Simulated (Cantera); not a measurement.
Charge: 1 mol TiN, 0.028 mol N2, held at 10.0 mbar.

Method: chemical equilibrium by Gibbs-energy minimisation in Cantera with the NASA 1993 tables (ideal gas, pure condensed phases). Candidate condensed phases: Ti, TiN; 3 gas species. TiN: taken at fixed stoichiometry. Rates play no part. All values below are at 2150 °C.

Base state: N2 0.995, Ti 0.00477 (mole fractions); condensed: TiN(s).

**Question.** What changes in the equilibrium state with this change: pressure from 10.0 mbar to 0.310 bar?

**Answer.** 
```tsv
species	before	after
N2	0.995	1.000
Ti	0.00477	2.76e-5
TiN(s), mol	1.000	1.000
```
